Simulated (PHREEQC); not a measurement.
Make-up at 25 °C: 0.36 mol/kgw Na2CO3, 0.48 mol/kgw H3BO3 and 0.077 mol/kgw KBr. Closed to the air; pH follows from the charge balance.

Model: Pitzer model, pitzer.dat, run in PHREEQC.

**Question.** Give the saturation index SI = log(IAP/K) of Nahcolite (NaHCO3), Natron (Na2CO3:10H2O), KB5O8:4H2O (KB5O8:4H2O), Kalicinite (KHCO3), K2B4O7:4H2O (K2B4O7:4H2O), before anything precipitates. Which could form?

**Answer.** Nahcolite -0.87; Natron -2.03; KB5O8:4H2O -3.18; Kalicinite -2.62; K2B4O7:4H2O -3.24. All of them are undersaturated. (pH 9.26.)
